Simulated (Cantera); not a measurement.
# Adiabatic ignition

An adiabatic, constant-pressure homogeneous reactor starts with 2.99 % C2H4, 20.4 % O2, 76.6 % N2, at 1573 K and 100000 Pa.

Cantera simulation using GRI-Mech 3.0 (53 species, 325 reactions); the numbers are that mechanism's predictions, not measurements. GRI-Mech 3.0 was tuned for natural gas; its chemistry of ethylene as a main component is partial and can be far from experiment.

```
t (s)     T (K)   x C2H4   x O2    x CH4   x C2H2      x NO     x CO2
--------  -----  -------  -----  -------  -------  --------  --------
8.00e-6    1573   0.0299  0.204  4.18e-9  7.82e-6    <1e-12  1.31e-10
1.80e-5    1573   0.0298  0.204  6.40e-7  2.59e-5  1.06e-12   1.30e-7
4.04e-5    2066  8.11e-9  0.125  1.68e-7  1.68e-8   2.87e-6    0.0129
9.09e-5    2177   <1e-12  0.110   <1e-12   <1e-12   3.40e-5    0.0396
0.000204   2307   <1e-12  0.111   <1e-12   <1e-12  0.000136    0.0449
0.000460   2418   <1e-12  0.112   <1e-12   <1e-12  0.000402    0.0502
0.00103    2475   <1e-12  0.112   <1e-12   <1e-12  0.000952    0.0535
0.00232    2481   <1e-12  0.111   <1e-12   <1e-12   0.00204    0.0539
0.00522    2477   <1e-12  0.110   <1e-12   <1e-12   0.00422    0.0540
0.0117     2472   <1e-12  0.108   <1e-12   <1e-12   0.00796    0.0541
0.0264     2465   <1e-12  0.106   <1e-12   <1e-12    0.0123    0.0543
0.0594     2461   <1e-12  0.105   <1e-12   <1e-12    0.0146    0.0544
0.133      2461   <1e-12  0.105   <1e-12   <1e-12    0.0149    0.0544
0.300      2461   <1e-12  0.105   <1e-12   <1e-12    0.0149    0.0544
```
x: mole fraction; the columns are a selection and need not sum to one.

```json
{
  "time_of_steepest_temperature_rise": "33.4 µs",
  "temperature at 0.300 s": "2461 K",
  "equilibrium_temperature": "2461 K",
  "x(C2H4) at 0.300 s": "<1e-12 (gas-phase equilibrium <1e-12)",
  "x(O2) at 0.300 s": "0.105 (gas-phase equilibrium 0.105)",
  "x(CH4) at 0.300 s": "<1e-12 (gas-phase equilibrium <1e-12)"
}
```
